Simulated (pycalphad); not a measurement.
# Effect of Cu content in Mg-Si-Cu

CALPHAD calculation (pycalphad, COST 507 light-alloy database (1999)), 1 atm. The database dates from 1999; later assessments differ in places, in temperatures and in the compounds included. Phase fractions are per mole of atoms. Diffusion is slow at the low end, where real alloys seldom reach equilibrium.

| alloy | liquidus (°C) | first solid | solidus (°C) | phases at 77 °C |
|---|---|---|---|---|
| Mg-4.881Si-2.882Cu (wt.%) | 755 | MG2SI | 478 | hcp 0.84, MG2SI 0.13, CUMG2 0.03 |
| Mg-4.796Si-5.664Cu (wt.%) | 743 | MG2SI | 478 | hcp 0.80, MG2SI 0.13, CUMG2 0.07 |
| Mg-4.634Si-10.95Cu (wt.%) | 719 | MG2SI | 478 | hcp 0.73, CUMG2 0.14, MG2SI 0.13 |
| Mg-4.483Si-15.88Cu (wt.%) | 696 | MG2SI | 478 | hcp 0.67, CUMG2 0.20, MG2SI 0.13 |
| Mg-4.082Si-28.93Cu (wt.%) | 639 | MG2SI | 478 | hcp 0.46, CUMG2 0.41, MG2SI 0.13 |

Database names, with the compositions (at.%) that they take in these runs: MG2SI: Mg 67 Si 33; CUMG2: Mg 67 Cu 33.
